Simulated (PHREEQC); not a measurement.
PHREEQC input (ion-association model, wateq4f.dat):

```
SOLUTION 1
  temp 25
  units mol/kgw
  pH 7 charge
  S(6) 0.11
  Ni 0.11
  Cl 0.024034
  K 0.024
END
```

Output (species under 1e-08 mol/kgw left out):

```
Initial solution 1.

-----------------------------Solution composition------------------------------

	Elements           Molality       Moles

	Cl                2.403e-02   2.403e-02
	K                 2.400e-02   2.400e-02
	Ni                1.100e-01   1.100e-01
	S(6)              1.100e-01   1.100e-01

----------------------------Description of solution----------------------------

                                       pH  =   4.992      Charge balance
                                       pe  =   4.000
                        Activity of water  =   0.996
                 Ionic strength (mol/kgw)  =   2.588e-01
                       Mass of water (kg)  =   1.000e+00
                 Total alkalinity (eq/kg)  =  -3.400e-05
                       Temperature (°C)  =  25.00
                  Electrical balance (eq)  =  -7.963e-10
 Percent error, 100*(Cat-|An|)/(Cat+|An|)  =  -0.00
                               Iterations  =   5
                                  Total H  = 1.110125e+02
                                  Total O  = 5.594622e+01

----------------------------Distribution of species----------------------------

                                               Log       Log       Log    mole V
   Species          Molality    Activity  Molality  Activity     Gamma  cm³/mol

   H+              1.292e-05   1.018e-05    -4.889    -4.992    -0.104      0.00
   H2O             5.551e+01   9.963e-01     1.744    -0.002     0.000     18.07
Cl            2.403e-02
   Cl-             2.301e-02   1.592e-02    -1.638    -1.798    -0.160     (0)
   NiCl+           9.509e-04   7.011e-04    -3.022    -3.154    -0.132     (0)
   NiCl2           3.819e-05   4.053e-05    -4.418    -4.392     0.026     (0)
K             2.400e-02
   K+              2.177e-02   1.507e-02    -1.662    -1.822    -0.160     (0)
   KSO4-           2.230e-03   1.629e-03    -2.652    -2.788    -0.136     (0)
Ni            1.100e-01
   Ni+2            5.933e-02   1.753e-02    -1.227    -1.756    -0.529     (0)
   NiSO4           4.954e-02   5.258e-02    -1.305    -1.279     0.026     (0)
   NiCl+           9.509e-04   7.011e-04    -3.022    -3.154    -0.132     (0)
   Ni(SO4)2-2      1.470e-04   4.344e-05    -3.833    -4.362    -0.529     (0)
   NiCl2           3.819e-05   4.053e-05    -4.418    -4.392     0.026     (0)
   NiOH+           3.213e-07   2.369e-07    -6.493    -6.625    -0.132     (0)
S(6)          1.100e-01
   SO4-2           5.792e-02   1.538e-02    -1.237    -1.813    -0.576     (0)
   NiSO4           4.954e-02   5.258e-02    -1.305    -1.279     0.026     (0)
   KSO4-           2.230e-03   1.629e-03    -2.652    -2.788    -0.136     (0)
   Ni(SO4)2-2      1.470e-04   4.344e-05    -3.833    -4.362    -0.529     (0)
   HSO4-           2.140e-05   1.522e-05    -4.669    -4.818    -0.148     (0)

------------------------------Saturation indices-------------------------------

  Phase               SI** log IAP   log K(298 K,   1 atm)

  Bunsenite        -4.22      8.23   12.45  NiO
  H2(g)           -17.98    -21.13   -3.15  H2
  H2O(g)           -1.51     -0.00    1.51  H2O
  Morenosite       -1.22     -3.58   -2.36  NiSO4:7H2O
  Ni(OH)2          -2.57      8.23   10.80  Ni(OH)2
  Ni4(OH)6SO4     -10.89     21.11   32.00  Ni4(OH)6SO4
  O2(g)           -47.22    -50.11   -2.89  O2
  Retgersite       -1.54     -3.58   -2.04  NiSO4:6H2O

**For a gas, SI = log10(fugacity). Fugacity = pressure * phi / 1 atm.
  For ideal gases, phi = 1.
```

This is a speciation only: nothing precipitates in the calculation. Rows of some solids may be left out of the saturation table. The pe isn't typed and stays at its default of 4, so the indices of metals, sulfur and redox gases mean little.
